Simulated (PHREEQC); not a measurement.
Dissolve 0.0085 mol/kgw ZnSO4, 0.121 mol/kgw NaCl and 0.075 mol/kgw MnSO4 at 20 °C. Closed to the air; pH follows from the charge balance.

The numbers come from PHREEQC with the ion-association model, phreeqc.dat.

### Question
Give the saturation index SI = log(IAP/K) of Halite (NaCl), Zn(OH)2(e) (Zn(OH)2), before anything precipitates. Which could form?

### Answer
Halite -3.75; Zn(OH)2(e) -2.64. All of them are undersaturated. (pH 5.91.)
